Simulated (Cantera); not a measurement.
Cantera run:

```python
import numpy as np
import cantera as ct

gas_names = """
    CL TiOCL2 NO2
""".split()
cond_names = """
    TiN(s) TiN(L) TiCL3(s)
""".split()


# ... load() reads the species with a 1 bar reference pressure and builds the phases ...
species = {s.name: s for s in load("nasa_gas.yaml", gas_names) + load("nasa_condensed.yaml", cond_names)}
# Each term lists the table entries of one substance; the one whose range holds T is used.
reactions = {
    '5 Cl(g) + 2 TiOCl2(g) + TiN = NO2(g) + 3 TiCl3':
        [(-5, ['CL']), (-2, ['TiOCL2']), (-1, ['TiN(s)', 'TiN(L)']), (1, ['NO2']), (3, ['TiCL3(s)'])],
}


def pick(names, T):
    return next(species[n] for n in names if species[n].thermo.min_temp <= T <= species[n].thermo.max_temp)


results = []
for label, terms in reactions.items():
    print(label)
    print("     T/K   dH/kJ  dS/(J/K)   dG/kJ   log10 K")
    for T in [300, 848, 873, 898, 923, 948, 973, 998]:
        used = [(nu, pick(names, T)) for nu, names in terms]
        dH = sum(nu * s.thermo.h(T) for nu, s in used) / 1e6
        dS = sum(nu * s.thermo.s(T) for nu, s in used) / 1e3
        dG = dH - T * dS / 1e3
        logK = -dG * 1e6 / (ct.gas_constant * T * np.log(10))
        results.append((label, T, dH, dS, dG, logK, [s.name for _, s in used]))
        print(f"{T:8g} {dH:8.1f} {dS:8.1f} {dG:8.1f} {logK:8.2f}")
```

It prints:

```
5 Cl(g) + 2 TiOCl2(g) + TiN = NO2(g) + 3 TiCl3
     T/K   dH/kJ  dS/(J/K)   dG/kJ   log10 K
     300  -1308.7   -838.5  -1057.2   184.06
     848  -1290.7   -804.7   -608.2    37.47
     873  -1289.6   -803.6   -588.1    35.19
     898  -1288.6   -802.4   -568.1    33.04
     923  -1287.5   -801.2   -548.0    31.01
     948  -1286.4   -800.0   -528.0    29.09
     973  -1285.3   -798.8   -508.0    27.27
     998  -1284.2   -797.7   -488.1    25.54
```

Standard-state values (1 bar) from the NASA 1993 polynomials, evaluated with Cantera. TiN: taken at fixed stoichiometry. Condensed species are held in their standard states even where they would react or evaporate.
